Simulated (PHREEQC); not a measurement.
## Nickel, zinc or cadmium bath: speciation

Consider water at 20 °C with 0.0037 mol NiCl2, 0.079 mol KCl and 0.0054 mol FeSO4 per kg of water. Closed to the air; pH follows from the charge balance.

Computed with PHREEQC (ion-association model, wateq4f.dat).

**Question.** Give the saturation index SI = log(IAP/K) of Melanterite (FeSO4:7H2O), Ni(OH)2 (Ni(OH)2), before anything precipitates. Which could form?

**Answer.** Melanterite -3.30; Ni(OH)2 -1.05. All of them are undersaturated. (pH 6.16.)
